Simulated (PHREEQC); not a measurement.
Part of a PHREEQC output (ion-association model, phreeqc.dat) (species under 1e-09 mol/kgw left out):

```
Initial solution 1.

-----------------------------Solution composition------------------------------

	Elements           Molality       Moles

	C(4)              1.000e-01   1.000e-01
	Na                2.490e-01   2.490e-01
	P                 4.900e-02   4.900e-02

----------------------------Description of solution----------------------------

                                       pH  =   9.620      Charge balance
                                       pe  =   4.000
    Specific Conductance (µS/cm,  25°C)  = 14870
                        Density (g/cm³)  =   1.01186
                               Volume (L)  =   1.00457
                        Activity of water  =   0.994
                 Ionic strength (mol/kgw)  =   2.842e-01
                       Mass of water (kg)  =   1.000e+00
                 Total alkalinity (eq/kg)  =   2.000e-01
                       Total CO2 (mol/kg)  =   1.000e-01
                       Temperature (°C)  =  25.00
                  Electrical balance (eq)  =  -7.490e-15
 Percent error, 100*(Cat-|An|)/(Cat+|An|)  =  -0.00
                               Iterations  =   8
                                  Total H  = 1.111105e+02
                                  Total O  = 5.600226e+01

----------------------------Distribution of species----------------------------

                                               Log       Log       Log    mole V
   Species          Molality    Activity  Molality  Activity     Gamma  cm³/mol

   OH-             6.182e-05   4.194e-05    -4.209    -4.377    -0.169     -3.33
   H2O             5.551e+01   9.938e-01     1.744    -0.003     0.000     18.07
C(4)          1.000e-01
   HCO3-           4.675e-02   3.389e-02    -1.330    -1.470    -0.140     25.81
   NaCO3-          2.643e-02   1.942e-02    -1.578    -1.712    -0.134      0.77
   CO3-2           2.400e-02   6.625e-03    -1.620    -2.179    -0.559     -3.25
   NaHCO3          2.809e-03   2.999e-03    -2.551    -2.523     0.028      1.80
   CO2             1.722e-05   1.839e-05    -4.764    -4.735     0.028     34.43
Na            2.490e-01
   Na+             2.149e-01   1.574e-01    -0.668    -0.803    -0.135     -0.83
   NaCO3-          2.643e-02   1.942e-02    -1.578    -1.712    -0.134      0.77
   NaHPO4-         4.846e-03   3.513e-03    -2.315    -2.454    -0.140     53.83
   NaHCO3          2.809e-03   2.999e-03    -2.551    -2.523     0.028      1.80
P             4.900e-02
   HPO4-2          4.350e-02   1.145e-02    -1.361    -1.941    -0.580      8.60
   NaHPO4-         4.846e-03   3.513e-03    -2.315    -2.454    -0.140     53.83
   PO4-3           5.912e-04   2.151e-05    -3.228    -4.667    -1.439    -19.26
   H2PO4-          6.101e-05   4.422e-05    -4.215    -4.354    -0.140     34.00

------------------------------Saturation indices-------------------------------

  Phase               SI** log IAP   log K(298 K,   1 atm)

  CO2(g)           -3.27     -4.74   -1.47  CO2
  H2(g)           -27.29    -30.39   -3.10  H2
  H2O(g)           -1.51     -0.00    1.50  H2O
  O2(g)           -28.71    -31.61   -2.89  O2

**For a gas, SI = log10(fugacity). Fugacity = pressure * phi / 1 atm.
  For ideal gases, phi = 1.
```

Q: What share of the C does its main species hold, and what mean charge does dissolved C carry?

A: HCO3- holds 47 % of the C; over all its species the charge per C is -1.21.

This is a speciation only: nothing precipitates in the calculation. Rows of some solids may be left out of the saturation table. The pe isn't typed and stays at its default of 4, so the indices of metals, sulfur and redox gases mean little.
